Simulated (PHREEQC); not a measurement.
# Acid mine or pickling water

A made-up water analysis in mg/L, 25 °C, pH 1.96, pe 11: Na 39.9; K 6.68; Ca 128; Mg 28.5; Cl 121; S(6) as SO4 1410; F 4.19; Cu(2) 12.5; Sr 0.493.

Valence states are taken as typed.

Equilibrium calculation in PHREEQC: ion-association model, wateq4f.dat.

Each row changes one thing in this solution. Precipitation was switched off in this run.

```tsv
case	ionic strength (mol/kgw)	SO4-2 (mol/kgw)	HSO4- (mol/kgw)	Ca+2 (mol/kgw)	CaSO4 (mol/kgw)	Mg+2 (mol/kgw)	SI of Gypsum (CaSO4:2H2O)	SI of Celestite (SrSO4)
as made	0.0339	0.00801	0.00519	0.00220	0.000932	0.000779	-0.75	-1.43
all concentrations times 2 at the same typed pH	0.0598	0.0162	0.00935	0.00381	0.00240	0.00134	-0.33	-1.02
K from 6.68 to 3.34 mg/L	0.0338	0.00801	0.00520	0.00219	0.000932	0.000778	-0.75	-1.43
```
